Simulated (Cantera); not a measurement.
Charge: 1 mol Ti, 1.6 mol NH₃, 16 mol CO, equilibrated at 1823 K and 13.0 bar.

These are equilibrium values from Cantera (NASA tables, ideal gas, pure condensed phases), not measurements of a reactor. Candidate condensed phases: C, C₆H₆, C₇H₈, C₈H₁₈, H₂O, Ti, TiC, TiN, TiO, TiO₂, Ti₂O₃, Ti₃O₅, Ti₄O₇; 139 gas species. Rates play no part.

Base state: CO 0.817, H₂ 0.136, N₂ 0.0454, CO₂ 0.000565, HCN 0.000539, H₂O 0.000368, CH₄ 0.000172, H 4.43e-5 (mole fractions); condensed: C(graphite) + Ti₃O₅(s).

What changes in the equilibrium state with this change: NH₃ from 1.6 to 18 mol?


```tsv
species	before	after
H₂	0.136	0.522
CO	0.817	0.310
N₂	0.0454	0.165
NH₃	3.87e-6	5.54e-5
CH₄	0.000172	0.000912
H₂O	0.000368	0.00148
CO₂	0.000565	0.000225
C(graphite), mol	1.67	0
Ti₃O₅(s), mol	0.333	0
TiN(s), mol	0	1.00
```
TiN: taken at fixed stoichiometry.

What changes in the equilibrium state with this change: temperature from 1823 K to 1375 K?


```csv
species,before,after
CO,0.817,0.792
H₂,0.136,0.134
N₂,0.0454,0.0477
CO₂,0.000565,0.0182
H₂O,0.000368,0.00637
H,4.43e-5,3.48e-7
C₂H₂ (acetylene),2.87e-5,2.39e-7
HNC,2.15e-5,3.50e-7
"C(graphite), mol",1.67,2.39
"Ti₃O₅(s), mol",0.333,0
"TiO₂(rutile), mol",0,1.00
```
Gases not in the tables: TiO(OH)₂.

What changes in the equilibrium state with this change: temperature from 1823 K to 1225 K?


```csv
species,before,after
CO,0.817,0.708
H₂,0.136,0.127
CO₂,0.000565,0.0873
H₂O,0.000368,0.0230
N₂,0.0454,0.0518
H,4.43e-5,3.08e-8
C₂H₂ (acetylene),2.87e-5,2.06e-8
HNC,2.15e-5,4.48e-8
"C(graphite), mol",1.67,3.66
"Ti₃O₅(s), mol",0.333,0
"TiO₂(rutile), mol",0,1.00
```
Gases not in the tables: TiO(OH)₂.
